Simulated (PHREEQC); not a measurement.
Part of a PHREEQC output (ion-association model, phreeqc.dat) (species under 1e-09 mol/kgw left out):

```
Initial solution 1.

-----------------------------Solution composition------------------------------

	Elements           Molality       Moles

	Br                3.290e-05   3.290e-05
	Ca                3.180e-03   3.180e-03
	Cl                1.350e-03   1.350e-03
	K                 4.480e-04   4.480e-04
	Mg                3.980e-03   3.980e-03
	N(5)              1.260e-05   1.260e-05
	Na                1.220e-04   1.220e-04
	S(6)              1.250e-02   1.250e-02
	Zn                1.930e-05   1.930e-05

----------------------------Description of solution----------------------------

                                       pH  =   2.240
                                       pe  =  11.600
    Specific Conductance (µS/cm,  30°C)  = 4111
                        Density (g/cm³)  =   0.99697
                               Volume (L)  =   1.00455
                        Activity of water  =   1.000
                 Ionic strength (mol/kgw)  =   3.008e-02
                       Mass of water (kg)  =   1.000e+00
                 Total alkalinity (eq/kg)  =  -9.472e-03
                       Temperature (°C)  =  30.00
                  Electrical balance (eq)  =  -1.995e-03
 Percent error, 100*(Cat-|An|)/(Cat+|An|)  =  -5.57
                               Iterations  =   4
                                  Total H  = 1.110219e+02
                                  Total O  = 5.555625e+01

----------------------------Distribution of species----------------------------

                                               Log       Log       Log    mole V
   Species          Molality    Activity  Molality  Activity     Gamma  cm³/mol

   H+              6.591e-03   5.754e-03    -2.181    -2.240    -0.059      0.00
   H2O             5.551e+01   9.996e-01     1.744    -0.000     0.000     18.09
Br            3.290e-05
   Br-             3.290e-05   2.761e-05    -4.483    -4.559    -0.076     24.89
Ca            3.180e-03
   Ca+2            2.280e-03   1.217e-03    -2.642    -2.915    -0.273    -17.68
   CaSO4           8.589e-04   8.649e-04    -3.066    -3.063     0.003      7.68
   CaHSO4+         4.154e-05   3.524e-05    -4.382    -4.453    -0.071     (0)
Cl            1.350e-03
   Cl-             1.350e-03   1.140e-03    -2.870    -2.943    -0.073     18.33
   ZnCl+           3.013e-08   2.549e-08    -7.521    -7.594    -0.073     -9.33
K             4.480e-04
   K+              4.353e-04   3.672e-04    -3.361    -3.435    -0.074      9.28
   KSO4-           1.267e-05   1.083e-05    -4.897    -4.965    -0.068     34.35
Mg            3.980e-03
   Mg+2            2.564e-03   1.391e-03    -2.591    -2.857    -0.266    -21.59
   MgSO4           1.416e-03   1.426e-03    -2.849    -2.846     0.003      6.01
N(5)          1.260e-05
   NO3-            1.260e-05   1.057e-05    -4.900    -4.976    -0.076     30.07
Na            1.220e-04
   Na+             1.196e-04   1.018e-04    -3.922    -3.992    -0.070     -1.04
   NaSO4-          2.374e-06   2.029e-06    -5.625    -5.693    -0.068     14.82
S(6)          1.250e-02
   SO4-2           7.322e-03   3.853e-03    -2.135    -2.414    -0.279     15.63
   HSO4-           2.840e-03   2.409e-03    -2.547    -2.618    -0.071     40.71
   MgSO4           1.416e-03   1.426e-03    -2.849    -2.846     0.003      6.01
   CaSO4           8.589e-04   8.649e-04    -3.066    -3.063     0.003      7.68
   CaHSO4+         4.154e-05   3.524e-05    -4.382    -4.453    -0.071     (0)
   KSO4-           1.267e-05   1.083e-05    -4.897    -4.965    -0.068     34.35
   ZnSO4           6.230e-06   6.274e-06    -5.205    -5.202     0.003     20.97
   NaSO4-          2.374e-06   2.029e-06    -5.625    -5.693    -0.068     14.82
   Zn(SO4)2-2      3.651e-07   1.892e-07    -6.438    -6.723    -0.286     -8.47
Zn            1.930e-05
   Zn+2            1.267e-05   6.688e-06    -4.897    -5.175    -0.278    -25.27
   ZnSO4           6.230e-06   6.274e-06    -5.205    -5.202     0.003     20.97
   Zn(SO4)2-2      3.651e-07   1.892e-07    -6.438    -6.723    -0.286     -8.47
   ZnCl+           3.013e-08   2.549e-08    -7.521    -7.594    -0.073     -9.33

------------------------------Saturation indices-------------------------------

  Phase               SI** log IAP   log K(303 K,   1 atm)

  Gypsum           -0.75     -5.33   -4.58  CaSO4:2H2O
  H2(g)           -27.74    -30.85   -3.11  H2
  H2O(g)           -1.38     -0.00    1.38  H2O
  Halite           -8.51     -6.94    1.57  NaCl
  O2(g)           -26.16    -29.09   -2.93  O2
  Sylvite          -7.30     -6.38    0.92  KCl
  Zn(OH)2(e)      -12.20     -0.70   11.50  Zn(OH)2

**For a gas, SI = log10(fugacity). Fugacity = pressure * phi / 1 atm.
  For ideal gases, phi = 1.
```

What share of the Ca does its main species hold, and what mean charge does dissolved Ca carry?

Ca+2 holds 72 % of the Ca; over all its species the charge per Ca is 1.45.

No solid was allowed to form. Species that the database lacks are ignored. Rows of some solids may be left out of the saturation table.
